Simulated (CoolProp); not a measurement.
A single-stage vapour-compression cycle with R1234yf: evaporating at 219.15 K (dew point), condensing at 289.15 K (bubble point), superheat 5 K, subcooling 0 K, compressor efficiency 0.8, no pressure losses. Each further row changes one setting.

Computed with CoolProp (reference Helmholtz-energy equation of state, Lemmon 2022).

| case | cooling COP | pressure ratio | discharge temperature (K) | refrigerating effect (kJ/kg) | volumetric capacity (kJ/m³) |
|---|---|---|---|---|---|
| as stated | ___ | 17.6 | 310.2 | 109 | 204 |
| evaporating temperature 224.15 K | ___ | 13.4 | ___ | ___ | 271 |
| condensing temperature 284.15 K | 1.93 | 15.1 | 305.2 | 116 | 216 |
| subcooling 5 K | ___ | 17.6 | 310.2 | 116 | 216 |
| superheat 15 K | ___ | 17.6 | 320.9 | 117 | 208 |
| compressor efficiency 0.7 | ___ | 17.6 | ___ | 109 | 204 |

Problem. Fill in the missing entries.

Solution. 
- as stated, cooling COP: 1.71
- evaporating temperature 224.15 K, cooling COP: 1.95
- evaporating temperature 224.15 K, discharge temperature (K): 307.7
- evaporating temperature 224.15 K, refrigerating effect (kJ/kg): 113
- subcooling 5 K, cooling COP: 1.82
- superheat 15 K, cooling COP: 1.75
- compressor efficiency 0.7, cooling COP: 1.50
- compressor efficiency 0.7, discharge temperature (K): 319.4
